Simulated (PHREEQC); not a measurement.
Predominance of Cu at 25 °C: total Cu 0.001 mol/kgw, in an inert sodium salt; pH is set by adding NaOH or an inert acid, and the ionic strength runs from 0.10 to 0.25 mol/kgw over the map. No CO2 enters from the air. The second axis is pe, inside the stability field of water, with full redox equilibrium. The run lets Tenorite, CuMetal, Cuprite precipitate or redissolve, and no other solid.  Each point names the form that holds most of the Cu.

Equilibrium calculation in PHREEQC: ion-association model, wateq4f.dat.

**Question.** At pe = -4, how does the predominant form change with pH (grid from 5 to 13, step 1)?

**Answer.** CuMetal (solid) at pH 5 to 11; Cuprite (solid) at pH 12 to 13.

**Question.** At pe = 5, how does the predominant form change with pH (grid from 1 to 13, step 1)?

**Answer.** Cu+2 at pH 1 to 5; Cuprite (solid) at pH 6; Tenorite (solid) at pH 7 to 13.

Phases and species missing from the database can't appear, and slow reactions may keep a real system off this map.
